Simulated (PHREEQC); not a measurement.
PHREEQC input (ion-association model, phreeqc.dat):

```
SOLUTION 1
  temp 25
  units mmol/kgw
  pH 7 charge
  S(6) 3.178
  Ca 0.178
  Na 6
  Si 0.0014
END
```

Output (species under 1e-08 mol/kgw left out):

```
Initial solution 1.

-----------------------------Solution composition------------------------------

	Elements           Molality       Moles

	Ca                1.780e-04   1.780e-04
	Na                6.000e-03   6.000e-03
	S(6)              3.178e-03   3.178e-03
	Si                1.400e-06   1.400e-06

----------------------------Description of solution----------------------------

                                       pH  =   7.030      Charge balance
                                       pe  =   4.000
    Specific Conductance (µS/cm,  25°C)  = 724
                        Density (g/cm³)  =   0.99746
                               Volume (L)  =   1.00300
                        Activity of water  =   1.000
                 Ionic strength (mol/kgw)  =   9.447e-03
                       Mass of water (kg)  =   1.000e+00
                 Total alkalinity (eq/kg)  =   9.678e-19
                       Temperature (°C)  =  25.00
                  Electrical balance (eq)  =   8.337e-13
 Percent error, 100*(Cat-|An|)/(Cat+|An|)  =   0.00
                               Iterations  =   3
                                  Total H  = 1.110124e+02
                                  Total O  = 5.551893e+01

----------------------------Distribution of species----------------------------

                                               Log       Log       Log    mole V
   Species          Molality    Activity  Molality  Activity     Gamma  cm³/mol

   OH-             1.202e-07   1.085e-07    -6.920    -6.965    -0.045     -4.04
   H+              1.020e-07   9.331e-08    -6.992    -7.030    -0.039      0.00
   H2O             5.551e+01   9.998e-01     1.744    -0.000     0.000     18.07
Ca            1.780e-04
   Ca+2            1.425e-04   9.645e-05    -3.846    -4.016    -0.169    -17.94
   CaSO4           3.553e-05   3.561e-05    -4.449    -4.448     0.001      7.50
Na            6.000e-03
   Na+             5.938e-03   5.377e-03    -2.226    -2.269    -0.043     -1.38
   NaSO4-          6.168e-05   5.596e-05    -4.210    -4.252    -0.042     14.30
S(6)          3.178e-03
   SO4-2           3.081e-03   2.076e-03    -2.511    -2.683    -0.171     14.76
   NaSO4-          6.168e-05   5.596e-05    -4.210    -4.252    -0.042     14.30
   CaSO4           3.553e-05   3.561e-05    -4.449    -4.448     0.001      7.50
   HSO4-           2.083e-08   1.884e-08    -7.681    -7.725    -0.044     40.34
Si            1.400e-06
   H4SiO4          1.398e-06   1.401e-06    -5.855    -5.854     0.001     52.08

------------------------------Saturation indices-------------------------------

  Phase               SI** log IAP   log K(298 K,   1 atm)

  Chalcedony       -2.30     -5.85   -3.55  SiO2
  Gypsum           -2.12     -6.70   -4.58  CaSO4:2H2O
  H2(g)           -22.11    -25.21   -3.10  H2
  H2O(g)           -1.50     -0.00    1.50  H2O
  O2(g)           -39.07    -41.96   -2.89  O2
  Quartz           -1.87     -5.85   -3.98  SiO2
  SiO2(a)          -3.14     -5.85   -2.71  SiO2

**For a gas, SI = log10(fugacity). Fugacity = pressure * phi / 1 atm.
  For ideal gases, phi = 1.
```

No solid was allowed to form. Complexes and solids missing from the database can't appear. Rows of some solids may be left out of the saturation table. The pe isn't typed and stays at its default of 4, so the indices of metals, sulfur and redox gases mean little.
